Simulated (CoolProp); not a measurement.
A single-stage vapour-compression cycle with the fluid: evaporating at 270.15 K (dew point), condensing at 323.15 K (bubble point), superheat 2 K, subcooling 5 K, compressor efficiency 0.65, no pressure losses. The same conditions are run with several fluids, on thermodynamics alone (safety and materials aside).

Values from CoolProp's reference Helmholtz-energy equation of state of each fluid (R115: Lemmon 2016; R1132(E): Akasaka 2024; R227EA: Lemmon 2016; cis-2-butene: Lemmon 2005; R22: Kamei 1995; R1123: Akasaka 2020).

| fluid | cooling COP | pressure ratio | discharge temperature (K) | refrigerating effect (kJ/kg) | volumetric capacity (kJ/m³) |
|---|---|---|---|---|---|
| R115 | 2.16 | 4.13 | 327.9 | 58.8 | 1810 |
| R1132(E) | 2.39 | 4.06 | 362.8 | … | 4030 |
| R227EA | 2.32 | 5.25 | 323.2 | 71.1 | … |
| cis-2-butene | 2.81 | … | 353.3 | … | 631 |
| R22 | 2.60 | 4.31 | 370.9 | 149 | 2850 |
| R1123 | 2.06 | 3.80 | 351.4 | 97.4 | 4240 |

**Question.** Complete the blanks.

**Answer.** 
- R1132(E), refrigerating effect (kJ/kg): 167
- R227EA, volumetric capacity (kJ/m³): 1000
- cis-2-butene, pressure ratio: 5.73
- cis-2-butene, refrigerating effect (kJ/kg): 316

The compression ends wet for: R227EA.
